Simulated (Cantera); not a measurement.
Input: 1 mol TiO2, 110 mol H2, 10 mol N2, equilibrated at 0.100 bar.

Equilibrium computed with Cantera from the NASA thermochemical tables; the gas is ideal and each condensed phase is pure. Candidate condensed phases: H2O, Ti, TiN, TiO, TiO2, Ti2O3, Ti3O5, Ti4O7; 27 gas species. Rates play no part. All values below are at 2173 K.

Base state: H2 0.900, N2 0.0827, H 0.0145, H2O 0.00278, TiO 4.38e-5 (mole fractions); condensed: Ti3O5(l).

### Question
What changes in the equilibrium state with this change: pressure from 0.100 bar to 9.90 bar?

### Answer
```
species         before    after
-------------  -------  -------
H2               0.900    0.912
N2              0.0827   0.0832
H2O            0.00278  0.00302
H               0.0145  0.00146
TiO            4.38e-5  4.22e-7
NH3            3.78e-7  3.83e-5
Ti3O5(l), mol    0.331    0.327
TiN(s), mol          0   0.0179
```
Mutual solubility and eutectic melting of coexisting phases are not modelled. TiN: taken at fixed stoichiometry.
